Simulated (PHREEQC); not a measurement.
## Nickel, zinc or cadmium bath: speciation

Consider water at 25 °C with 0.0058 mol/kgw ZnCl2, 0.00049 mol/kgw NaOH and 0.00069 mol/kgw MnSO4. Closed to the air; pH follows from the charge balance.

Equilibrium calculation in PHREEQC: ion-association model, wateq4f.dat.

Task: Give the saturation index SI = log(IAP/K) of Zn(OH)2-a (Zn(OH)2), Zn5(OH)8Cl2 (Zn5(OH)8Cl2), Pyrochroite (Mn(OH)2), Zn4(OH)6SO4 (Zn4(OH)6SO4), Zincite(c) (ZnO), Goslarite (ZnSO4:7H2O), before anything precipitates. Which could form?

Result: Zn(OH)2-a +0.50; Zn5(OH)8Cl2 +6.80; Pyrochroite -3.14; Zn4(OH)6SO4 +4.39; Zincite(c) +1.81; Goslarite -4.11. Supersaturated: Zn(OH)2-a, Zn5(OH)8Cl2, Zn4(OH)6SO4, Zincite(c). (pH 7.73.)

A positive SI says that a solid can form, not how fast.
